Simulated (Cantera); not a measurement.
An adiabatic, constant-volume homogeneous reactor starts with 3.05 % C₂H₄, 20.4 % O₂, 76.6 % N₂, at 1100 K and 7500 Torr.

Computed with Cantera and GRI-Mech 3.0 (53 species, 325 reactions). GRI-Mech 3.0 was tuned for natural gas; its chemistry of ethylene as a main component is partial and can be far from experiment.

Question: Predict: time of steepest temperature rise; temperature at 0.300 s; equilibrium temperature; x(O₂) at 0.300 s; x(NO) at 0.300 s; x(NO₂) at 0.300 s; x(N₂O) at 0.300 s.

Answer: 
```
Item                                                                 Value
---------------------------------  ---------------------------------------
time of steepest temperature rise                                  11.1 ms
temperature at 0.300 s                                              2398 K
equilibrium temperature                                             2398 K
x(O₂) at 0.300 s                       0.105 (gas-phase equilibrium 0.105)
x(NO) at 0.300 s                     0.0132 (gas-phase equilibrium 0.0132)
x(NO₂) at 0.300 s                  4.33e-5 (gas-phase equilibrium 4.33e-5)
x(N₂O) at 0.300 s                  3.37e-6 (gas-phase equilibrium 3.37e-6)
```
